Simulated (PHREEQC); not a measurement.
0.071 g of hydrous ferric oxide (600 m²/g; 0.2 weak and 0.005 strong sites per Fe, Dzombak-Morel constants, diffuse double layer) in 1 kg of water with 0.05 mol/kgw of an inert sodium salt and 1.4e-05 mol/kgw Na2HAsO4 and 5e-07 mol/kgw NaAsO2, at 25 °C; the pH is set by adding NaOH or the inert anion's acid. No oxygen is let in. CO2 from the air is kept out. No solid was allowed to form.

The series has 13 steps of pH, from 4 to 12.

Equilibrium calculation in PHREEQC: ion-association model, wateq4f.dat.

**Question.** Near which pH is half of the As sorbed, and on which side is more sorbed?

**Answer.** Near pH 9.6, with more sorbed at lower pH.

**Question.** Near which pH is half of the As sorbed, and on which side is more sorbed?

**Answer.** Near pH 8.0, with more sorbed at lower pH.

**Question.** At which pH does the surface charge pass through zero?

**Answer.** Near pH 7.7.
